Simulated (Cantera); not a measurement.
A closed system holds: 1 mol Fe, 19 mol CO, 1.9 mol NH₃, at 2000 K and 1730 Torr.

Method: chemical equilibrium by Gibbs-energy minimisation in Cantera with the NASA 1993 tables (ideal gas, pure condensed phases). Candidate condensed phases: C, C₆H₆, C₇H₈, C₈H₁₈, Fe, Fe(CO)₅, FeO, Fe(OH)₂, Fe(OH)₃, Fe₂O₃, Fe₃O₄, H₂O; 140 gas species. Kinetics and transport are ignored.

Base state: CO 0.833, H₂ 0.125, N₂ 0.0415, H 0.000378, HCN 0.000256, CO₂ 0.000169, Fe 0.000159, H₂O 0.000116 (mole fractions); condensed: Fe(l).

What changes in the equilibrium state with this change: temperature from 2000 K to 1350 K?


```tsv
species	before	after
CO	0.833	0.828
H₂	0.125	0.124
N₂	0.0415	0.0419
CO₂	0.000169	0.00460
H₂O	0.000116	0.00135
Fe	0.000159	1.87e-9
H	0.000378	5.53e-7
HNC	1.45e-5	2.31e-7
CH₄	3.65e-6	0.000204
HCN	0.000256	2.35e-5
Fe(l), mol	0.996	0
C(graphite), mol	0	0.130
Fe(γ), mol	0	1.00
```
Condensed phases not in the tables: cementite and carbon dissolved in iron.

What changes in the equilibrium state with this change: temperature from 2000 K to 925 K?


```json
[
 {"species": "CO₂", "before": "0.000169", "after": "0.471"},
 {"species": "CO", "before": "0.833", "after": "0.261"},
 {"species": "H₂", "before": "0.125", "after": "0.103"},
 {"species": "H₂O", "before": "0.000116", "after": "0.0915"},
 {"species": "N₂", "before": "0.0415", "after": "0.0683"},
 {"species": "Fe", "before": "0.000159", "after": "<1e-9"},
 {"species": "H", "before": "0.000378", "after": "<1e-9"},
 {"species": "HNC", "before": "1.45e-5", "after": "<1e-9"},
 {"species": "HCN", "before": "0.000256", "after": "1.18e-7"},
 {"species": "CH₄", "before": "3.65e-6", "after": "0.00548"},
 {"species": "Fe(l), mol", "before": "0.996", "after": "0"},
 {"species": "C(graphite), mol", "before": "0", "after": "8.75"},
 {"species": "FeO(s), mol", "before": "0", "after": "1.00"}
]
```
The tables' stoichiometric FeO is somewhat more stable than real wüstite, so its field is too wide. FeO: taken at fixed stoichiometry.

What changes in the equilibrium state with this change: Fe replaced by Si?


```json
[
 {"species": "CO", "before": "0.833", "after": "0.811"},
 {"species": "H₂", "before": "0.125", "after": "0.124"},
 {"species": "N₂", "before": "0.0415", "after": "0.0413"},
 {"species": "SiO", "before": "0", "after": "0.0222"},
 {"species": "HCN", "before": "0.000256", "after": "0.000616"},
 {"species": "Fe", "before": "0.000159", "after": "0"},
 {"species": "C₂H₂ (acetylene)", "before": "5.56e-6", "after": "3.25e-5"},
 {"species": "CO₂", "before": "0.000169", "after": "6.63e-5"},
 {"species": "H₂O", "before": "0.000116", "after": "4.66e-5"},
 {"species": "HNC", "before": "1.45e-5", "after": "3.50e-5"},
 {"species": "H", "before": "0.000378", "after": "0.000378"},
 {"species": "Fe(l), mol", "before": "0.996", "after": "0"},
 {"species": "SiC(s), mol", "before": "0", "after": "0.493"}
]
```
Further candidate phases: Si, SiC, SiO₂, Si₂N₂O, Si₃N₄.
